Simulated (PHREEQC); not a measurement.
Part of a PHREEQC output (ion-association model, phreeqc.dat) (species under 1e-09 mol/kgw left out):

```
Initial solution 1.

-----------------------------Solution composition------------------------------

	Elements           Molality       Moles

	N(-3)             3.800e-01   3.800e-01
	P                 1.900e-01   1.900e-01

----------------------------Description of solution----------------------------

                                       pH  =   7.953      Charge balance
                                       pe  =   4.000
    Specific Conductance (µS/cm,  25°C)  = 28693
                        Density (g/cm³)  =   1.01289
                               Volume (L)  =   1.01205
                        Activity of water  =   0.990
                 Ionic strength (mol/kgw)  =   5.507e-01
                       Mass of water (kg)  =   1.000e+00
                 Total alkalinity (eq/kg)  =   1.900e-01
                       Temperature (°C)  =  25.00
                  Electrical balance (eq)  =  -1.239e-13
 Percent error, 100*(Cat-|An|)/(Cat+|An|)  =  -0.00
                               Iterations  =   5
                                  Total H  = 1.127224e+02
                                  Total O  = 5.626622e+01

----------------------------Distribution of species----------------------------

                                               Log       Log       Log    mole V
   Species          Molality    Activity  Molality  Activity     Gamma  cm³/mol

   OH-             1.440e-06   8.995e-07    -5.842    -6.046    -0.204     -2.84
   H+              1.464e-08   1.114e-08    -7.834    -7.953    -0.119      0.00
   H2O             5.551e+01   9.903e-01     1.744    -0.004     0.000     18.07
N(-3)         3.800e-01
   NH4+            3.703e-01   2.155e-01    -0.431    -0.667    -0.235     18.40
   NH3             9.707e-03   1.102e-02    -2.013    -1.958     0.055     24.42
P             1.900e-01
   HPO4-2          1.801e-01   3.744e-02    -0.744    -1.427    -0.682      9.39
   H2PO4-          9.788e-03   6.719e-03    -2.009    -2.173    -0.163     34.50
   PO4-3           8.034e-05   1.514e-06    -4.095    -5.820    -1.725    -17.75
   H3PO4           9.711e-09   1.102e-08    -8.013    -7.958     0.055     47.41

------------------------------Saturation indices-------------------------------

  Phase               SI** log IAP   log K(298 K,   1 atm)

  H2(g)           -23.95    -27.06   -3.10  H2
  H2O(g)           -1.51     -0.00    1.50  H2O
  NH3(g)           -3.75     -1.96    1.80  NH3
  O2(g)           -35.38    -38.28   -2.89  O2

**For a gas, SI = log10(fugacity). Fugacity = pressure * phi / 1 atm.
  For ideal gases, phi = 1.
```

Problem. What share of the P does its main species hold, and what mean charge does dissolved P carry?

Solution. HPO4-2 holds 95 % of the P; over all its species the charge per P is -1.95.

This is a speciation only: nothing precipitates in the calculation. Species that the database lacks are ignored. Rows of some solids may be left out of the saturation table. The pe isn't typed and stays at its default of 4, so the indices of metals, sulfur and redox gases mean little.
